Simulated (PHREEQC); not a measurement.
PHREEQC input (ion-association model, phreeqc.dat):

```
SOLUTION 1
  temp 25
  units mol/kgw
  pH 7 charge
  F 0.24084
  N(-3) 0.00032
  Si 0.0017
END
```

Output (species under 1e-08 mol/kgw left out):

```
Initial solution 1.

-----------------------------Solution composition------------------------------

	Elements           Molality       Moles

	F                 2.408e-01   2.408e-01
	N(-3)             3.200e-04   3.200e-04
	Si                1.700e-03   1.700e-03

----------------------------Description of solution----------------------------

                                       pH  =   1.759      Charge balance
                                       pe  =   4.000
    Specific Conductance (µS/cm,  25°C)  = 6699
                        Density (g/cm³)  =   0.99909
                               Volume (L)  =   1.00578
                        Activity of water  =   0.996
                 Ionic strength (mol/kgw)  =   2.165e-02
                       Mass of water (kg)  =   1.000e+00
                 Total alkalinity (eq/kg)  =  -2.405e-01
                       Temperature (°C)  =  25.00
                  Electrical balance (eq)  =  -5.425e-12
 Percent error, 100*(Cat-|An|)/(Cat+|An|)  =  -0.00
                               Iterations  =  18
                                  Total H  = 1.112474e+02
                                  Total O  = 5.550622e+01

----------------------------Distribution of species----------------------------

                                               Log       Log       Log    mole V
   Species          Molality    Activity  Molality  Activity     Gamma  cm³/mol

   H+              1.963e-02   1.740e-02    -1.707    -1.759    -0.052      0.00
   H2O             5.551e+01   9.958e-01     1.744    -0.002     0.000     18.07
F             2.408e-01
   HF              2.068e-01   2.078e-01    -0.685    -0.682     0.002     12.50
   F-              9.229e-03   7.961e-03    -2.035    -2.099    -0.064     -1.21
   HF2-            7.323e-03   6.347e-03    -2.135    -2.197    -0.062     22.17
   SiF6-2          1.700e-03   9.743e-04    -2.770    -3.011    -0.242     43.01
N(-3)         3.200e-04
   NH4+            3.200e-04   2.743e-04    -3.495    -3.562    -0.067     18.06
Si            1.700e-03
   SiF6-2          1.700e-03   9.743e-04    -2.770    -3.011    -0.242     43.01

------------------------------Saturation indices-------------------------------

  Phase               SI** log IAP   log K(298 K,   1 atm)

  Chalcedony      -10.01    -13.56   -3.55  SiO2
  H2(g)           -11.57    -14.67   -3.10  H2
  H2O(g)           -1.50     -0.00    1.50  H2O
  NH3(g)          -12.84    -11.05    1.80  NH3
  O2(g)           -60.15    -63.05   -2.89  O2
  Quartz           -9.58    -13.56   -3.98  SiO2
  SiO2(a)         -10.85    -13.56   -2.71  SiO2

**For a gas, SI = log10(fugacity). Fugacity = pressure * phi / 1 atm.
  For ideal gases, phi = 1.
```

No solid was allowed to form. SiF6-2 is the database's only silicon fluoride. Rows of some solids may be left out of the saturation table. The pe isn't typed and stays at its default of 4, so the indices of metals, sulfur and redox gases mean little. The printed conductance leaves out ions that have no diffusion coefficient in the database.
